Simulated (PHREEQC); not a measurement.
Make-up at 25 °C: 0.011 mol KF, 0.00038 mol Na2HPO4 and 0.00088 mol Ca(OH)2 per kg of water. Closed to the air; pH follows from the charge balance.

Model: ion-association model, wateq4f.dat, run in PHREEQC.

Precipitation was switched off in this run.

Problem. What pH does the model give?

Solution. pH 11.09.

Problem. In which forms is Ca present?

Solution. Ca+2 54 %, CaPO4- 42 %, CaF+ 3.3 %, CaOH+ 0.8 % of the Ca.

Examples of supersaturated solids here: Fluorite, Fluorapatite. Others may be too. H3PO4, which wateq4f.dat lacks, is added to it with the constant of phreeqc.dat.
